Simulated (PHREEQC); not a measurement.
Make-up at 25 °C: 100 mmol/kgw NaAlO2, 0.096 mmol/kgw NaCl and 0.077 mmol/kgw CsF. Closed to the air; pH follows from the charge balance.

The numbers come from PHREEQC with the ion-association model, wateq4f.dat.

Task: Give the saturation index SI = log(IAP/K) of Al(OH)3(a) (Al(OH)3), Gibbsite (Al(OH)3), Boehmite (AlOOH), before anything precipitates. Which could form?

Result: Al(OH)3(a) +1.51; Gibbsite +4.20; Boehmite +3.73. Supersaturated: Al(OH)3(a), Gibbsite, Boehmite. (pH 9.25.)

Fluoro complexes past AlF4- and FeF3 are missing from the database.
